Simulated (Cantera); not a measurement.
Source: NASA polynomial tables (part measured, part estimated), evaluated in Cantera. Values are per mole of reaction as written; species without (g) are pure solids or liquids, kept so even where they would boil at 1 bar.

CS₂(g) + 4 K(g) → 2 K₂S + C

```json
[
 {"T (K)": "300", "ΔH° (kJ)": "?", "ΔS° (J/K)": "?", "ΔG° (kJ)": "?", "log10 K": "?", "condensed phases": "K₂S(s), C(graphite)"},
 {"T (K)": "1098", "ΔH° (kJ)": "?", "ΔS° (J/K)": "?", "ΔG° (kJ)": "?", "log10 K": "?", "condensed phases": "K₂S(s), C(graphite)"},
 {"T (K)": "1148", "ΔH° (kJ)": "?", "ΔS° (J/K)": "?", "ΔG° (kJ)": "?", "log10 K": "?", "condensed phases": "K₂S(s), C(graphite)"},
 {"T (K)": "1198", "ΔH° (kJ)": "?", "ΔS° (J/K)": "?", "ΔG° (kJ)": "?", "log10 K": "?", "condensed phases": "K₂S(s), C(graphite)"},
 {"T (K)": "1248", "ΔH° (kJ)": "-1109.3", "ΔS° (J/K)": "-517.0", "ΔG° (kJ)": "-464.2", "log10 K": "19.43", "condensed phases": "K₂S(l), C(graphite)"},
 {"T (K)": "1298", "ΔH° (kJ)": "-1105.3", "ΔS° (J/K)": "-513.8", "ΔG° (kJ)": "-438.4", "log10 K": "17.64", "condensed phases": "K₂S(l), C(graphite)"}
]
```

Problem. Fill in the missing entries.

Solution. 
- 300, ΔH° (kJ): -1226.0
- 300, ΔS° (J/K): -642.9
- 300, ΔG° (kJ): -1033.1
- 300, log10 K: 179.88
- 1098, ΔH° (kJ): -1163.7
- 1098, ΔS° (J/K): -562.4
- 1098, ΔG° (kJ): -546.3
- 1098, log10 K: 25.99
- 1148, ΔH° (kJ): -1155.5
- 1148, ΔS° (J/K): -555.1
- 1148, ΔG° (kJ): -518.3
- 1148, log10 K: 23.58
- 1198, ΔH° (kJ): -1147.3
- 1198, ΔS° (J/K): -548.1
- 1198, ΔG° (kJ): -490.8
- 1198, log10 K: 21.40
